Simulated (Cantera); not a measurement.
A Cantera script and its output.

```python
import numpy as np
import cantera as ct

gas = ct.Solution("gri30.yaml")
gas.TPX = 800, 101325, {'CH4': 1, 'H2': 0.5, 'O2': 1.73, 'N2': 6.51}
inlet = ct.Reservoir(gas, clone=True)
gas.equilibrate("HP")  # start burning
reactor = ct.IdealGasConstPressureReactor(gas, energy="on", clone=False)
exhaust = ct.Reservoir(gas, clone=True)
tau = [0.029, 0.014, 0.0065, 0.0031, 0.0015, 0.00071, 0.00034, 0.00016, 7.7e-05, 3.7e-05, 1.8e-05, 8.4e-06, 4e-06][0]
for a, b in ((inlet, reactor), (reactor, exhaust)):
    ct.MassFlowController(a, b, mdot=lambda t: reactor.mass / tau)
net = ct.ReactorNet([reactor])
show = ['CH4', 'H2', 'O2', 'C2H4', 'CO2', 'CH2CO', 'H2O2']

rows = []
print(f"{'tau/s':>10s}{'T/K':>9s}" + "".join(f"{s:>11s}" for s in show))
for tau in [0.029, 0.014, 0.0065, 0.0031, 0.0015, 0.00071, 0.00034, 0.00016, 7.7e-05, 3.7e-05, 1.8e-05, 8.4e-06, 4e-06]:
    net.initial_time = 0.0
    net.advance(30 * tau)
    before = gas.X
    net.advance(40 * tau)
    drift = np.max(np.abs(gas.X - before) / (gas.X + 1e-9))
    rows.append([gas.T, *gas[show].X, drift])
    print(f"{tau:10.3e}{gas.T:9.1f}" + "".join(f"{x:11.3e}" for x in gas[show].X))
```

Result:

```
     tau/s      T/K        CH4         H2         O2       C2H4        CO2      CH2CO       H2O2
 2.900e-02   2408.0  8.259e-06  4.672e-02  5.404e-04  1.294e-09  4.127e-02  7.340e-09  2.998e-08
 1.400e-02   2396.6  1.364e-05  4.687e-02  7.320e-04  3.433e-09  4.113e-02  1.248e-08  3.631e-08
 6.500e-03   2378.8  2.233e-05  4.712e-02  1.063e-03  8.531e-09  4.089e-02  2.070e-08  4.566e-08
 3.100e-03   2355.3  3.584e-05  4.749e-02  1.556e-03  1.930e-08  4.055e-02  3.303e-08  5.733e-08
 1.500e-03   2325.8  5.836e-05  4.798e-02  2.254e-03  4.296e-08  4.006e-02  5.354e-08  7.127e-08
 7.100e-04   2289.7  1.007e-04  4.862e-02  3.250e-03  1.038e-07  3.935e-02  9.577e-08  8.841e-08
 3.400e-04   2250.5  1.825e-04  4.936e-02  4.599e-03  2.772e-07  3.831e-02  1.968e-07  1.086e-07
 1.600e-04   2208.4  3.608e-04  5.023e-02  6.641e-03  8.997e-07  3.655e-02  5.086e-07  1.348e-07
 7.700e-05   2162.6  7.717e-04  5.144e-02  1.012e-02  3.576e-06  3.333e-02  1.660e-06  1.755e-07
 3.700e-05   2088.8  2.076e-03  5.448e-02  1.845e-02  2.295e-05  2.637e-02  8.413e-06  2.987e-07
 1.800e-05    800.0  1.027e-01  5.133e-02  1.776e-01  1.995e-17  2.429e-16  2.900e-18  3.202e-17
 8.400e-06    800.0  1.027e-01  5.133e-02  1.776e-01  6.157e-20  7.499e-19  8.952e-21  6.721e-18
 4.000e-06    800.0  1.027e-01  5.133e-02  1.776e-01 -3.064e-25 -3.739e-24 -4.465e-26  1.433e-18
```

Cantera simulation using GRI-Mech 3.0 (53 species, 325 reactions); the numbers are that mechanism's predictions, not measurements.
